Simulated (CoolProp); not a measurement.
The fluid at 303.28 K and 0.159 MPa expands adiabatically to 0.0746 MPa with isentropic efficiency 0.7. The same conditions are run with several fluids, on thermodynamics alone (safety and materials aside).

The numbers come from the reference Helmholtz-energy equation of state of each fluid (R1234ze(Z): Akasaka 2019; R227EA: Lemmon 2016; 1-butene: Lemmon 2005; R407C: Lemmon 2003; CH2F2 (R32): Tillner-Roth 1997) in CoolProp. Blends and air are pseudo-pure fits.

```tsv
fluid	work (kJ/kg)	final temperature (K)	final density (kg/m³)
R1234ze(Z)	?	287.3	?
R227EA	7.43	?	?
1-butene	22.1	286.6	1.80
R407C	14.5	284.0	2.76
CH2F2 (R32)	23.4	273.0	?
```

Question: Fill in the missing entries.

Answer: 
- R1234ze(Z), work (kJ/kg): 10.8
- R1234ze(Z), final density (kg/m³): 3.69
- R227EA, final temperature (K): 292.6
- R227EA, final density (kg/m³): 5.33
- CH2F2 (R32), final density (kg/m³): 1.73
